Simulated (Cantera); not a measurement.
## Reactions in the system Li-N-O

Standard-state values (1 bar) from the NASA 1993 polynomials, evaluated with Cantera. Values are per mole of reaction as written; species without (g) are pure solids or liquids, kept so even where they would boil at 1 bar.

O₃(g) + 6 Li ⇌ 3 Li₂O

```json
[
 {"T (K)": "300", "ΔH° (kJ)": "-1937.9", "ΔS° (J/K)": "-300.1", "ΔG° (kJ)": "-1847.9", "log10 K": "321.75", "condensed phases": "Li(s), Li₂O(s)"},
 {"T (K)": "1523", "ΔH° (kJ)": "-1931.0", "ΔS° (J/K)": "-327.8", "ΔG° (kJ)": "-1431.7", "log10 K": "49.10", "condensed phases": "Li(l), Li₂O(s)"},
 {"T (K)": "1573", "ΔH° (kJ)": "-1928.2", "ΔS° (J/K)": "-326.1", "ΔG° (kJ)": "-1415.3", "log10 K": "47.00", "condensed phases": "Li(l), Li₂O(s)"},
 {"T (K)": "1623", "ΔH° (kJ)": "-1925.5", "ΔS° (J/K)": "-324.4", "ΔG° (kJ)": "-1399.1", "log10 K": "45.03", "condensed phases": "Li(l), Li₂O(s)"},
 {"T (K)": "1673", "ΔH° (kJ)": "-1922.8", "ΔS° (J/K)": "-322.7", "ΔG° (kJ)": "-1382.9", "log10 K": "43.18", "condensed phases": "Li(l), Li₂O(s)"},
 {"T (K)": "1723", "ΔH° (kJ)": "-1920.1", "ΔS° (J/K)": "-321.1", "ΔG° (kJ)": "-1366.8", "log10 K": "41.44", "condensed phases": "Li(l), Li₂O(s)"},
 {"T (K)": "1773", "ΔH° (kJ)": "-1917.5", "ΔS° (J/K)": "-319.6", "ΔG° (kJ)": "-1350.8", "log10 K": "39.79", "condensed phases": "Li(l), Li₂O(s)"},
 {"T (K)": "1823", "ΔH° (kJ)": "-1914.8", "ΔS° (J/K)": "-318.2", "ΔG° (kJ)": "-1334.8", "log10 K": "38.25", "condensed phases": "Li(l), Li₂O(s)"},
 {"T (K)": "1873", "ΔH° (kJ)": "-1736.5", "ΔS° (J/K)": "-221.4", "ΔG° (kJ)": "-1321.8", "log10 K": "36.86", "condensed phases": "Li(l), Li₂O(l)"}
]
```

4 Li + NO₂(g) ⇌ 2 Li₂O + N(g)

```json
[
 {"T (K)": "300", "ΔH° (kJ)": "-758.9", "ΔS° (J/K)": "-127.5", "ΔG° (kJ)": "-720.7", "log10 K": "125.48", "condensed phases": "Li(s), Li₂O(s)"},
 {"T (K)": "1523", "ΔH° (kJ)": "-747.0", "ΔS° (J/K)": "-134.7", "ΔG° (kJ)": "-541.9", "log10 K": "18.58", "condensed phases": "Li(l), Li₂O(s)"},
 {"T (K)": "1573", "ΔH° (kJ)": "-745.0", "ΔS° (J/K)": "-133.4", "ΔG° (kJ)": "-535.2", "log10 K": "17.77", "condensed phases": "Li(l), Li₂O(s)"},
 {"T (K)": "1623", "ΔH° (kJ)": "-743.0", "ΔS° (J/K)": "-132.1", "ΔG° (kJ)": "-528.5", "log10 K": "17.01", "condensed phases": "Li(l), Li₂O(s)"},
 {"T (K)": "1673", "ΔH° (kJ)": "-740.9", "ΔS° (J/K)": "-130.9", "ΔG° (kJ)": "-522.0", "log10 K": "16.30", "condensed phases": "Li(l), Li₂O(s)"},
 {"T (K)": "1723", "ΔH° (kJ)": "-738.9", "ΔS° (J/K)": "-129.7", "ΔG° (kJ)": "-515.4", "log10 K": "15.63", "condensed phases": "Li(l), Li₂O(s)"},
 {"T (K)": "1773", "ΔH° (kJ)": "-736.8", "ΔS° (J/K)": "-128.5", "ΔG° (kJ)": "-509.0", "log10 K": "14.99", "condensed phases": "Li(l), Li₂O(s)"},
 {"T (K)": "1823", "ΔH° (kJ)": "-734.8", "ΔS° (J/K)": "-127.4", "ΔG° (kJ)": "-502.6", "log10 K": "14.40", "condensed phases": "Li(l), Li₂O(s)"},
 {"T (K)": "1873", "ΔH° (kJ)": "-615.6", "ΔS° (J/K)": "-62.7", "ΔG° (kJ)": "-498.2", "log10 K": "13.89", "condensed phases": "Li(l), Li₂O(l)"}
]
```
